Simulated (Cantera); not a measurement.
Mixture: C₂H₄ : O₂ : N₂ = 1 : 3.33 : 12.5 (molar parts), equivalence ratio 0.90, at 4.93 atm, adiabatic and at constant pressure. Ignition delay is the time to a rise of 400 K.

Detailed kinetics in Cantera: GRI-Mech 3.0 (53 species, 325 reactions). GRI-Mech 3.0 was tuned for natural gas; its chemistry of ethylene as a main component is partial and can be far from experiment.

```
quantity                                                before       after
--------------------------------------------------  ----------  ----------
delay at 1125 K                                        5.72 ms     4.52 ms
delay at 1225 K                                       0.397 ms    0.343 ms
delay at 1325 K                                        46.8 µs     42.7 µs
delay at 1425 K                                        14.6 µs     13.8 µs
delay at 1525 K                                        7.68 µs     7.31 µs
delay at 1625 K                                        4.89 µs     4.65 µs
apparent activation energy between 1425 and 1625 K  110 kJ/mol  110 kJ/mol
```

**Question.** Name the change that produced these shifts.
(A) constant volume in place of constant pressure
(B) O2 3.33 to 2.2 parts
(C) pressure from 4.93 atm to 25.7 atm
(D) O2 3.33 to 4.3 parts

**Answer.** D, O2 3.33 to 4.3 parts
